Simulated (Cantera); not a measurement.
# Adiabatic ignition

An adiabatic, constant-pressure homogeneous reactor starts with 10.0 % C2H4, 21.4 % O2, 68.6 % N2, equivalence ratio 1.4, at 1348 K and 0.257 atm.

Cantera simulation using GRI-Mech 3.0 (53 species, 325 reactions); the numbers are that mechanism's predictions, not measurements. GRI-Mech 3.0 was tuned for natural gas; its chemistry of ethylene as a main component is partial and can be far from experiment.

```csv
t (s),T (K),x C2H4,x O2,x N2O,x O,x H,x OH,x NO
4.00e-6,1348,0.1000,0.214,<1e-12,1.02e-11,5.18e-11,9.70e-12,<1e-12
1.39e-5,1348,0.1000,0.214,<1e-12,5.36e-11,2.84e-10,7.39e-11,<1e-12
4.85e-5,1348,0.1000,0.214,<1e-12,1.48e-9,7.90e-9,2.19e-9,<1e-12
0.000169,1380,0.0930,0.206,3.63e-10,0.000146,0.000599,0.000514,1.98e-10
0.000587,2701,<1e-12,0.00949,8.38e-8,0.00989,0.0336,0.0204,0.000578
0.00204,2744,<1e-12,0.00839,1.11e-7,0.00855,0.0303,0.0196,0.00235
0.00711,2754,<1e-12,0.00758,1.37e-7,0.00776,0.0289,0.0189,0.00520
0.0248,2753,<1e-12,0.00748,1.42e-7,0.00767,0.0289,0.0188,0.00570
0.0862,2753,<1e-12,0.00748,1.42e-7,0.00767,0.0289,0.0188,0.00570
0.300,2753,<1e-12,0.00748,1.42e-7,0.00767,0.0289,0.0188,0.00570
```
x: mole fraction; the columns are a selection and need not sum to one.

```yaml
time_of_steepest_temperature_rise: 0.212 ms
temperature at 0.300 s: 2753 K
equilibrium_temperature: 2753 K
x(C2H4) at 0.300 s: <1e-12 (gas-phase equilibrium <1e-12)
x(O2) at 0.300 s: 0.00748 (gas-phase equilibrium 0.00748)
x(N2O) at 0.300 s: 1.42e-7 (gas-phase equilibrium 1.42e-7)
```
